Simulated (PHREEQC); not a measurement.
## Buffer: speciation

Consider water at 30 °C with 0.2 mol NaHSO4, 0.00018 mol Na2B4O7 and 0.0011 mol KCl per kg of water. Closed to the air; pH follows from the charge balance.

Computed with PHREEQC (ion-association model, wateq4f.dat).

Question: Give the saturation index SI = log(IAP/K) of Mirabilite (Na2SO4:10H2O), Halite (NaCl), before anything precipitates. Which could form?

Answer: Mirabilite -2.74; Halite -5.60. All of them are undersaturated. (pH 1.25.)

A positive SI says that a solid can form, not how fast.
